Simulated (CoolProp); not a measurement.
The fluid at 268.88 K and 7.14 MPa (liquid) is heated at constant pressure to 434.6 K. The same conditions are run with several fluids, on thermodynamics alone (safety and materials aside).

Model: reference Helmholtz-energy equation of state of each fluid (isopentane: Lemmon 2006; R1224YDZ: Akasaka 2023; carbonyl sulfide: Lemmon 2006; n-hexane: Thol 2019; decamethylcyclopentasiloxane (D5): Thol 2019), in CoolProp.

```json
[
 {"fluid": "isopentane", "heat (kJ/kg)": "421", "final phase": "liquid", "final density (kg/m³)": "466"},
 {"fluid": "R1224YDZ", "heat (kJ/kg)": "207", "final phase": "supercritical", "final density (kg/m³)": "922"},
 {"fluid": "carbonyl sulfide", "heat (kJ/kg)": "343", "final phase": "supercritical", "final density (kg/m³)": "167"},
 {"fluid": "n-hexane", "heat (kJ/kg)": "414", "final phase": "liquid", "final density (kg/m³)": "531"},
 {"fluid": "decamethylcyclopentasiloxane (D5)", "heat (kJ/kg)": "294", "final phase": "liquid", "final density (kg/m³)": "828"}
]
```
